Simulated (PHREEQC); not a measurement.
PHREEQC input (ion-association model, phreeqc.dat):

```
SOLUTION 1
  temp 70
  units mmol/kgw
  pH 7 charge
  S(6) 31
END
```

Output:

```
Initial solution 1.

-----------------------------Solution composition------------------------------

	Elements           Molality       Moles

	S(6)              3.100e-02   3.100e-02

----------------------------Description of solution----------------------------

                                       pH  =   1.513      Charge balance
                                       pe  =   4.000
    Specific Conductance (µS/cm,  70°C)  = 28002
                        Density (g/cm³)  =   0.97962
                               Volume (L)  =   1.02391
                        Activity of water  =   0.999
                 Ionic strength (mol/kgw)  =   4.106e-02
                       Mass of water (kg)  =   1.000e+00
                 Total alkalinity (eq/kg)  =  -6.200e-02
                       Temperature (°C)  =  70.00
                  Electrical balance (eq)  =  -2.507e-10
 Percent error, 100*(Cat-|An|)/(Cat+|An|)  =  -0.00
                               Iterations  =   9
                                  Total H  = 1.110744e+02
                                  Total O  = 5.563022e+01

----------------------------Distribution of species----------------------------

                                               Log       Log       Log    mole V
   Species          Molality    Activity  Molality  Activity     Gamma  cm³/mol

   H+              3.603e-02   3.066e-02    -1.443    -1.513    -0.070      0.00
   OH-             6.495e-12   5.263e-12   -11.187   -11.279    -0.091     -3.95
   H2O             5.551e+01   9.989e-01     1.744    -0.000     0.000     18.43
H(0)          8.934e-15
   H2              4.467e-15   4.509e-15   -14.350   -14.346     0.004     28.58
O(0)          0.000e+00
   O2              0.000e+00   0.000e+00   -51.075   -51.071     0.004     32.79
S(6)          3.100e-02
   HSO4-           2.597e-02   2.125e-02    -1.586    -1.673    -0.087     41.62
   SO4-2           5.032e-03   2.305e-03    -2.298    -2.637    -0.339     16.61

------------------------------Saturation indices-------------------------------

  Phase               SI** log IAP   log K(343 K,   1 atm)

  H2(g)           -11.21    -14.35   -3.14  H2
  H2O(g)           -0.52     -0.00    0.51  H2O
  O2(g)           -47.98    -51.07   -3.09  O2

**For a gas, SI = log10(fugacity). Fugacity = pressure * phi / 1 atm.
  For ideal gases, phi = 1.
```

No solid was allowed to form. Away from 25 °C the constants follow the database's enthalpies or fits; those with neither stay at their 25 °C values. Rows of some solids may be left out of the saturation table. The pe isn't typed and stays at its default of 4, so the indices of metals, sulfur and redox gases mean little. Solids whose constants lack an enthalpy keep their 25 °C log K in the table.
